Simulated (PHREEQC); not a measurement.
Predominance of Ca at 25 °C: total Ca 3e-06 mol/kgw, in an inert sodium salt; pH is set by adding NaOH or an inert acid, and the ionic strength runs from 0.0010 to 0.42 mol/kgw over the map. No CO2 enters from the air. The second axis is log10 of total P in mol/kgw; Ca is present as Ca, under 0.21 atm of O2. Only these solids could form: Portlandite, Hydroxyapatite.  Each point names the form that holds most of the Ca.

The numbers come from PHREEQC with the ion-association model, wateq4f.dat.

**Question.** Which form predominates at each of these points? (1) pH 3.88, log total P -3.53; (2) pH 7.62, log total P -1.53; (3) pH 10.12, log total P -2.2; (4) pH 10.75, log total P -3.87.

**Answer.** (1) Ca+2; (2) CaHPO4 (aq); (3) CaPO4-; (4) Hydroxyapatite (solid).

Phases and species missing from the database can't appear, and slow reactions may keep a real system off this map. H3PO4, which wateq4f.dat lacks, is added to it with the constant of phreeqc.dat.
